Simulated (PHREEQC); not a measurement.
# Metal-bearing waste water (model solution)

Consider water at 25 °C with 0.018 mol FeCl3, 0.0062 mol CaCl2 and 0.00071 mol NaCl per kg of water. Closed to the air; pH follows from the charge balance.

Model: ion-association model, phreeqc.dat, run in PHREEQC.

Q: Give the saturation index SI = log(IAP/K) of Hematite (Fe2O3), Goethite (FeOOH), Fe(OH)3(a) (Fe(OH)3), before anything precipitates. Which could form?

A: Hematite +11.28; Goethite +4.64; Fe(OH)3(a) -1.25. Supersaturated: Hematite, Goethite. (pH 2.20.)
